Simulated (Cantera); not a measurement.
Input (Python, Cantera) and output of one run.

```python
import numpy as np
import cantera as ct

gas_names = """
    NbO2 NH3 NO2 OH
""".split()
cond_names = """
    NbO(s) NbO(L)
""".split()


# ... load() reads the species with a 1 bar reference pressure and builds the phases ...
species = {s.name: s for s in load("nasa_gas.yaml", gas_names) + load("nasa_condensed.yaml", cond_names)}
# Each term lists the table entries of one substance; the one whose range holds T is used.
reactions = {
    '5 NbO2(g) + NH3(g) = NO2(g) + 5 NbO + 3 OH(g)':
        [(-5, ['NbO2']), (-1, ['NH3']), (1, ['NO2']), (5, ['NbO(s)', 'NbO(L)']), (3, ['OH'])],
}


def pick(names, T):
    return next(species[n] for n in names if species[n].thermo.min_temp <= T <= species[n].thermo.max_temp)


results = []
for label, terms in reactions.items():
    print(label)
    print("     T/K   dH/kJ  dS/(J/K)   dG/kJ   log10 K")
    for T in [875, 925, 975, 1025, 1075, 1125]:
        used = [(nu, pick(names, T)) for nu, names in terms]
        dH = sum(nu * s.thermo.h(T) for nu, s in used) / 1e6
        dS = sum(nu * s.thermo.s(T) for nu, s in used) / 1e3
        dG = dH - T * dS / 1e3
        logK = -dG * 1e6 / (ct.gas_constant * T * np.log(10))
        results.append((label, T, dH, dS, dG, logK, [s.name for _, s in used]))
        print(f"{T:8g} {dH:8.1f} {dS:8.1f} {dG:8.1f} {logK:8.2f}")
```

Output:

```
5 NbO2(g) + NH3(g) = NO2(g) + 5 NbO + 3 OH(g)
     T/K   dH/kJ  dS/(J/K)   dG/kJ   log10 K
     875   -861.3   -461.8   -457.2    27.29
     925   -858.0   -458.2   -434.2    24.52
     975   -854.7   -454.7   -411.4    22.04
    1025   -851.3   -451.3   -388.7    19.81
    1075   -847.8   -448.0   -366.2    17.80
    1125   -844.3   -444.8   -343.9    15.97
```

Standard-state values (1 bar) from the NASA 1993 polynomials, evaluated with Cantera. NbO: taken at fixed stoichiometry. Condensed species are held in their standard states even where they would react or evaporate.
